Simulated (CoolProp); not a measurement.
The fluid at 285.12 K and 0.437 MPa flows at 12 m/s in a round tube of 25 mm bore and 45 µm roughness, fully developed (64/Re and Nu = 3.66 if laminar; Colebrook and Gnielinski if turbulent). The same conditions are run with several fluids, on thermodynamics alone (safety and materials aside).

Values from CoolProp's reference Helmholtz-energy equation of state of each fluid (n-nonane: Lemmon 2006; R142b: Lemmon 2006; benzene: Thol 2012; n-heptane: Span 2003; n-dodecane: Lemmon 2004).

**Question.** Rank n-nonane, R142b, benzene, n-heptane, n-dodecane by Reynolds number, highest first.

**Answer.** R142b (1290000), n-heptane (457000), benzene (363000), n-nonane (277000), n-dodecane (130000)

```tsv
fluid	Darcy friction factor	pressure drop (Pa/m)	heat-transfer coefficient (W/(m² K))	mass flow (kg/h)
n-nonane	0.0235	49000	13400	15400
R142b	0.0229	75600	24900	24300
benzene	0.0233	59600	16500	18800
n-heptane	0.0232	46200	17400	14700
n-dodecane	0.0242	52700	8890	16000
```

Transport values come from each fluid's own correlations; those of R142b are estimates that may be off by 10 % or more.
